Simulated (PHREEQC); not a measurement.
Synthetic water in mg/L, 20 °C, pH 7.51, pe 11.3:

```json
[
 {"constituent": "Na", "mg/L": "2390"},
 {"constituent": "K", "mg/L": "177"},
 {"constituent": "Ca", "mg/L": "449"},
 {"constituent": "Mg", "mg/L": "97.9"},
 {"constituent": "Cl", "mg/L": "3600"},
 {"constituent": "S(6) as SO4", "mg/L": "1670"},
 {"constituent": "Alkalinity as HCO3", "mg/L": "0.259"},
 {"constituent": "Cd", "mg/L": "72.1"},
 {"constituent": "Ba", "mg/L": "2.75"}
]
```

Valence states are taken as typed.

Computed with PHREEQC (ion-association model, phreeqc.dat).

```json
[
 {"quantity": "ionic strength (mol/kgw)", "before": "0.155", "after": "0.155"},
 {"quantity": "CdOHCl (mol/kgw)", "before": "3.32e-6", "after": "1.67e-6"},
 {"quantity": "HCO3- (mol/kgw)", "before": "4.30e-7", "after": "2.23e-6"},
 {"quantity": "MgOH+ (mol/kgw)", "before": "1.10e-7", "after": "5.49e-8"},
 {"quantity": "CdOH+ (mol/kgw)", "before": "9.92e-8", "after": "4.98e-8"},
 {"quantity": "CO2 (mol/kgw)", "before": "2.37e-8", "after": "2.45e-7"},
 {"quantity": "SI of Gypsum (CaSO4:2H2O)", "before": "-0.32", "after": "-0.32"},
 {"quantity": "SI of Otavite (CdCO3)", "before": "-1.64", "after": "-1.22"}
]
```

Which change was made?
A. pH from 7.51 to 7.21 at the same alkalinity
B. temperature from 20 to 15 °C at the same typed pH
C. pH from 7.51 to 6.51 at the same alkalinity

A, pH from 7.51 to 7.21 at the same alkalinity

No solid was allowed to form. Some of these states are supersaturated (in Barite, for instance).
